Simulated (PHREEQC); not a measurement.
PHREEQC input (ion-association model, wateq4f.dat):

```
SOLUTION 1
  temp 40
  units mol/kgw
  pH 7 charge
  S(-2) 0.015
  Cl 0.0012
  Na 0.0012
END
```

Output (species under 1e-10 mol/kgw left out):

```
Initial solution 1.

-----------------------------Solution composition------------------------------

	Elements           Molality       Moles

	Cl                1.200e-03   1.200e-03
	Na                1.200e-03   1.200e-03
	S(-2)             1.500e-02   1.500e-02

----------------------------Description of solution----------------------------

                                       pH  =   4.299      Charge balance
                                       pe  =   4.000
                        Activity of water  =   1.000
                 Ionic strength (mol/kgw)  =   1.252e-03
                       Mass of water (kg)  =   1.000e+00
                 Total alkalinity (eq/kg)  =  -4.099e-13
                       Temperature (°C)  =  40.00
                  Electrical balance (eq)  =   4.099e-13
 Percent error, 100*(Cat-|An|)/(Cat+|An|)  =   0.00
                               Iterations  =   8
                                  Total H  = 1.110424e+02
                                  Total O  = 5.550622e+01

----------------------------Distribution of species----------------------------

                                               Log       Log       Log    mole V
   Species          Molality    Activity  Molality  Activity     Gamma  cm³/mol

   H+              5.227e-05   5.029e-05    -4.282    -4.299    -0.017      0.00
   OH-             5.931e-10   5.693e-10    -9.227    -9.245    -0.018     (0)
   H2O             5.551e+01   9.997e-01     1.744    -0.000     0.000     18.16
Cl            1.200e-03
   Cl-             1.200e-03   1.152e-03    -2.921    -2.939    -0.018     (0)
Na            1.200e-03
   Na+             1.200e-03   1.152e-03    -2.921    -2.938    -0.018     (0)
S(-2)         1.500e-02
   H2S             1.495e-02   1.495e-02    -1.825    -1.825     0.000     (0)
   HS-             5.227e-05   5.017e-05    -4.282    -4.300    -0.018     (0)

------------------------------Saturation indices-------------------------------

  Phase               SI** log IAP   log K(313 K,   1 atm)

  H2(g)           -16.60    -19.81   -3.21  H2
  H2O(g)           -1.14     -0.00    1.14  H2O
  H2S(g)           -0.67     -1.83   -1.16  H2S
  Halite           -7.49     -5.88    1.61  NaCl
  O2(g)           -45.17    -48.15   -2.98  O2
  Sulfur           10.25     -4.49  -14.75  S

**For a gas, SI = log10(fugacity). Fugacity = pressure * phi / 1 atm.
  For ideal gases, phi = 1.
```

This is a speciation only: nothing precipitates in the calculation. Away from 25 °C the constants follow the database's enthalpies or fits; those with neither stay at their 25 °C values. The polysulfide entries of wateq4f.dat were taken out for this run. Rows of some solids may be left out of the saturation table. The pe isn't typed and stays at its default of 4, so the indices of metals, sulfur and redox gases mean little. Solids whose constants lack an enthalpy keep their 25 °C log K in the table.
